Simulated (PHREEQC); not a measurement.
Part of a PHREEQC output (ion-association model, phreeqc.dat) (species under 1e-09 mol/kgw left out):

```
Initial solution 1.

-----------------------------Solution composition------------------------------

	Elements           Molality       Moles

	F                 3.860e-02   3.860e-02
	Si                5.500e-03   5.500e-03

----------------------------Description of solution----------------------------

                                       pH  =   2.036      Charge balance
                                       pe  =   4.000
    Specific Conductance (µS/cm,  50°C)  = 5389
                        Density (g/cm³)  =   0.98861
                               Volume (L)  =   1.01248
                        Activity of water  =   1.000
                 Ionic strength (mol/kgw)  =   1.517e-02
                       Mass of water (kg)  =   1.000e+00
                 Total alkalinity (eq/kg)  =  -3.860e-02
                       Temperature (°C)  =  50.00
                  Electrical balance (eq)  =   1.690e-15
 Percent error, 100*(Cat-|An|)/(Cat+|An|)  =   0.00
                               Iterations  =   9
                                  Total H  = 1.110338e+02
                                  Total O  = 5.550861e+01

----------------------------Distribution of species----------------------------

                                               Log       Log       Log    mole V
   Species          Molality    Activity  Molality  Activity     Gamma  cm³/mol

   H+              1.027e-02   9.195e-03    -1.988    -2.036    -0.048      0.00
   H2O             5.551e+01   9.996e-01     1.744    -0.000     0.000     18.23
F             3.860e-02
   HF              8.702e-03   8.733e-03    -2.060    -2.059     0.002     13.33
   SiF6-2          4.902e-03   2.963e-03    -2.310    -2.528    -0.219     43.54
   F-              4.512e-04   3.952e-04    -3.346    -3.403    -0.058     -1.40
   HF2-            1.703e-05   1.497e-05    -4.769    -4.825    -0.056     22.73
Si            5.500e-03
   SiF6-2          4.902e-03   2.963e-03    -2.310    -2.528    -0.219     43.54
   H4SiO4          5.979e-04   6.000e-04    -3.223    -3.222     0.002     50.51

------------------------------Saturation indices-------------------------------

  Phase               SI** log IAP   log K(323 K,   1 atm)

  Chalcedony        0.06     -3.22   -3.28  SiO2
  H2(g)           -12.19    -15.32   -3.14  H2
  H2O(g)           -0.92     -0.00    0.92  H2O
  O2(g)           -51.26    -54.29   -3.03  O2
  Quartz            0.42     -3.22   -3.64  SiO2
  SiO2(a)          -0.70     -3.22   -2.52  SiO2

**For a gas, SI = log10(fugacity). Fugacity = pressure * phi / 1 atm.
  For ideal gases, phi = 1.
```

Problem. What share of the F does its main species hold, and what mean charge does dissolved F carry?

Solution. SiF6-2 holds 76 % of the F; over all its species the charge per F is -0.27.

No solid was allowed to form. Examples of supersaturated solids here: Quartz (slow to form), Chalcedony (slow to form). Others may be too. Species that the database lacks are ignored. Constants without temperature data keep their 25 °C values here. SiF6-2 is the database's only silicon fluoride. Rows of some solids may be left out of the saturation table. The pe isn't typed and stays at its default of 4, so the indices of metals, sulfur and redox gases mean little. The printed conductance leaves out ions that have no diffusion coefficient in the database. Solids whose constants lack an enthalpy keep their 25 °C log K in the table.
